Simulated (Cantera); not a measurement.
Input (Python, Cantera) and output of one run.

```python
import numpy as np
import cantera as ct

gas_names = """
    NO CrO3 O3
""".split()
cond_names = """
    CrN(s)
""".split()


# ... load() reads the species with a 1 bar reference pressure and builds the phases ...
species = {s.name: s for s in load("nasa_gas.yaml", gas_names) + load("nasa_condensed.yaml", cond_names)}
# Each term lists the table entries of one substance; the one whose range holds T is used.
reactions = {
    '3 NO(g) + 3 CrO3(g) = 4 O3(g) + 3 CrN':
        [(-3, ['NO']), (-3, ['CrO3']), (4, ['O3']), (3, ['CrN(s)'])],
}


def pick(names, T):
    return next(species[n] for n in names if species[n].thermo.min_temp <= T <= species[n].thermo.max_temp)


results = []
for label, terms in reactions.items():
    print(label)
    print("     T/K   dH/kJ  dS/(J/K)   dG/kJ   log10 K")
    for T in [723, 773, 823, 873, 923, 973, 1023, 1073, 1123, 1173]:
        used = [(nu, pick(names, T)) for nu, names in terms]
        dH = sum(nu * s.thermo.h(T) for nu, s in used) / 1e6
        dS = sum(nu * s.thermo.s(T) for nu, s in used) / 1e3
        dG = dH - T * dS / 1e3
        logK = -dG * 1e6 / (ct.gas_constant * T * np.log(10))
        results.append((label, T, dH, dS, dG, logK, [s.name for _, s in used]))
        print(f"{T:8g} {dH:8.1f} {dS:8.1f} {dG:8.1f} {logK:8.2f}")
```

It prints:

```
3 NO(g) + 3 CrO3(g) = 4 O3(g) + 3 CrN
     T/K   dH/kJ  dS/(J/K)   dG/kJ   log10 K
     723    838.0   -325.4   1073.3   -77.54
     773    840.1   -322.6   1089.5   -73.62
     823    842.2   -319.9   1105.5   -70.16
     873    844.4   -317.4   1121.5   -67.10
     923    846.5   -315.0   1137.3   -64.36
     973    848.7   -312.7   1153.0   -61.89
    1023    850.9   -310.5   1168.5   -59.66
    1073    853.0   -308.5   1184.0   -57.64
    1123    855.2   -306.5   1199.4   -55.79
    1173    857.3   -304.7   1214.7   -54.09
```

Source: NASA polynomial tables (part measured, part estimated), evaluated in Cantera. Condensed species are held in their standard states even where they would react or evaporate.
